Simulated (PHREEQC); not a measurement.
Predominance of As at 25 °C: total As 0.0002 mol/kgw, F 0.00045, in an inert sodium salt; pH is set by adding NaOH or an inert acid, and the ionic strength runs from 0.10 to 0.25 mol/kgw over the map. No CO2 enters from the air. The second axis is pe, inside the stability field of water, with full redox equilibrium. Only these solids could form: Arsenolite, As_native.  Each point names the form that holds most of the As.

Computed with PHREEQC (ion-association model, wateq4f.dat).

### Question
At pe = 17, how does the predominant form change with pH (grid from 1 to 3, step 1)?

### Answer
H3AsO4 (aq) at pH 1 to 2; H2AsO4- at pH 3.

### Question
At pe = -8.5, how does the predominant form change with pH (grid from 9 to 13, step 1)?

### Answer
As_native (solid) at pH 9 to 10; H2AsO3- at pH 11; AsO4-3 at pH 12 to 13.

Phases and species missing from the database can't appear, and slow reactions may keep a real system off this map.
